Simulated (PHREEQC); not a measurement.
Part of a PHREEQC output (ion-association model, wateq4f.dat) (species under 1e-09 mol/kgw left out):

```
Initial solution 1.

-----------------------------Solution composition------------------------------

	Elements           Molality       Moles

	F                 1.264e-01   1.264e-01
	N(-3)             1.620e-02   1.620e-02
	Na                6.800e-02   6.800e-02
	S(6)              6.400e-04   6.400e-04
	Si                8.100e-03   8.100e-03

----------------------------Description of solution----------------------------

                                       pH  =   3.890      Charge balance
                                       pe  =   4.000
                        Activity of water  =   0.997
                 Ionic strength (mol/kgw)  =   9.143e-02
                       Mass of water (kg)  =   1.000e+00
                 Total alkalinity (eq/kg)  =  -4.348e-02
                       Temperature (°C)  =  20.00
                  Electrical balance (eq)  =  -5.655e-16
 Percent error, 100*(Cat-|An|)/(Cat+|An|)  =  -0.00
                               Iterations  =  15
                                  Total H  = 1.110883e+02
                                  Total O  = 5.550878e+01

----------------------------Distribution of species----------------------------

                                               Log       Log       Log    mole V
   Species          Molality    Activity  Molality  Activity     Gamma  cm³/mol

   H+              1.552e-04   1.289e-04    -3.809    -3.890    -0.081      0.00
   H2O             5.551e+01   9.972e-01     1.744    -0.001     0.000     18.05
F             1.264e-01
   F-              6.342e-02   4.883e-02    -1.198    -1.311    -0.114     (0)
   HF              8.453e-03   8.633e-03    -2.073    -2.064     0.009     (0)
   SiF6-2          8.100e-03   3.158e-03    -2.092    -2.501    -0.409     (0)
   HF2-            2.014e-03   1.551e-03    -2.696    -2.809    -0.114     (0)
   NaF             1.444e-03   1.475e-03    -2.840    -2.831     0.009     (0)
   H2F2            2.272e-04   2.321e-04    -3.644    -3.634     0.009     (0)
N(-3)         1.620e-02
   NH4+            1.616e-02   1.273e-02    -1.792    -1.895    -0.104     (0)
   NH4SO4-         4.245e-05   3.354e-05    -4.372    -4.474    -0.102     (0)
   NH3             3.930e-08   3.930e-08    -7.406    -7.406     0.000     (0)
Na            6.800e-02
   Na+             6.649e-02   5.249e-02    -1.177    -1.280    -0.103     (0)
   NaF             1.444e-03   1.475e-03    -2.840    -2.831     0.009     (0)
   NaSO4-          6.554e-05   5.211e-05    -4.183    -4.283    -0.100     (0)
S(6)          6.400e-04
   SO4-2           5.291e-04   2.046e-04    -3.276    -3.689    -0.413     (0)
   NaSO4-          6.554e-05   5.211e-05    -4.183    -4.283    -0.100     (0)
   NH4SO4-         4.245e-05   3.354e-05    -4.372    -4.474    -0.102     (0)
   HSO4-           2.938e-06   2.303e-06    -5.532    -5.638    -0.106     (0)
Si            8.100e-03
   SiF6-2          8.100e-03   3.158e-03    -2.092    -2.501    -0.409     (0)

------------------------------Saturation indices-------------------------------

  Phase               SI** log IAP   log K(293 K,   1 atm)

  Chalcedony       -5.85     -9.46   -3.61  SiO2
  Cristobalite     -5.80     -9.46   -3.66  SiO2
  H2(g)           -15.78    -18.91   -3.13  H2
  H2O(g)           -1.64     -0.00    1.64  H2O
  Mirabilite       -4.91     -6.26   -1.35  Na2SO4:10H2O
  NH3(g)           -9.28     -7.41    1.87  NH3
  O2(g)           -53.35    -56.21   -2.85  O2
  Quartz           -5.40     -9.46   -4.06  SiO2
  Silicagel        -6.39     -9.46   -3.07  SiO2
  SiO2(a)          -6.71     -9.46   -2.75  SiO2
  Thenardite       -6.08     -6.25   -0.17  Na2SO4

**For a gas, SI = log10(fugacity). Fugacity = pressure * phi / 1 atm.
  For ideal gases, phi = 1.
```

Q: What share of the F does its main species hold, and what mean charge does dissolved F carry?

A: F- holds 50 % of the F; over all its species the charge per F is -0.65.

Precipitation was switched off in this run. Species that the database lacks are ignored. SiF6-2 is the database's only silicon fluoride. Rows of some solids may be left out of the saturation table. The pe isn't typed and stays at its default of 4, so the indices of metals, sulfur and redox gases mean little.
